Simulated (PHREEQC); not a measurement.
Solution (25 °C): 0.0042 mol/kgw CsF, 0.0002 mol/kgw (CH3)4NF and 0.053 mol/kgw (NH4)2HPO4. Closed to the air; pH follows from the charge balance.

All values are PHREEQC results (ion-association model, wateq4f.dat), not measurements.

```json
[
 {"quantity": "pH", "before": "7.94", "after": "8.12"},
 {"quantity": "ionic strength (mol/kgw)", "before": "0.156", "after": "0.158"},
 {"quantity": "HF (mol/kgw)", "before": "5.30e-8", "after": "2.98e-8"}
]
```

### Question
Name the change that produced these shifts.
A) (NH4)2HPO4 left out
B) diluted 10-fold with water
C) (CH3)4NF replaced by (CH3)4NCl at the same molality
D) diluted 5-fold with water
E) temperature from 25 to 15 °C

### Answer
E, temperature from 25 to 15 °C

No solid was allowed to form. (CH3)4N+ isn't in the database: it is added as a free cation with an ion size of 4 Å. H3PO4, which wateq4f.dat lacks, is added to it with the constant of phreeqc.dat.
